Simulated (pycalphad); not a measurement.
An equivalent pycalphad script:

```python
from pycalphad import Database, equilibrium, calculate, variables as v
import numpy as np
db = Database('COST507.tdb')
comps = ['HF', 'B', 'VA']
phases = ['B2M', 'BCC_A2', 'BETA_RHOMBO_B', 'BM', 'HCP_A3', 'LIQUID']
eq = equilibrium(db, comps, phases, {v.X('B'): 0.508, v.T: np.arange(3400, 499, -50), v.P: 101325, v.N: 1}, output=['HM', 'SM'])
```

Source of the numbers: pycalphad with the COST 507 light-alloy database (1999); pressure 1 atm. These are 1990s assessments: newer ones move some temperatures and phases. Amounts are mole fractions of atoms. Diffusion is slow at the low end, where real alloys seldom reach equilibrium.

Results at three of the temperatures:

```
T = 3150.00 K, P = 101325 Pa, N = 1 mol of atoms
G = -275353 J/mol, H = 47918 J/mol, S = 102.63 J/(mol K)  (SER reference)
chemical potentials (J/mol): Hf -320277, B -231844
phase             fraction      x(Hf)       x(B)
LIQUID              0.6303     0.5851     0.4149
B2M                 0.3697     0.3333     0.6667
```

```
T = 3100.00 K, P = 101325 Pa, N = 1 mol of atoms
G = -270265 J/mol, H = 42654 J/mol, S = 100.94 J/(mol K)  (SER reference)
chemical potentials (J/mol): Hf -310759, B -231046
phase             fraction      x(Hf)       x(B)
LIQUID              0.5972     0.5990     0.4010
B2M                 0.4028     0.3333     0.6667
```

```
T = 2450.00 K, P = 101325 Pa, N = 1 mol of atoms
G = -210206 J/mol, H = -2184 J/mol, S = 84.91 J/(mol K)  (SER reference)
chemical potentials (J/mol): Hf -204663, B -215576
phase             fraction      x(Hf)       x(B)
B2M                 0.6303     0.3333     0.6667
LIQUID              0.3697     0.7625     0.2375
```

Changes of the phase set, refined by bisection:

| T (K) | phases above | phases below |
|---|---|---|
| 2377.2 | B2M + LIQUID | B2M + BM |

Database names, with the compositions (at.%) that they take in these runs: B2M: B 67 Hf 33; BM: Hf 50 B 50.
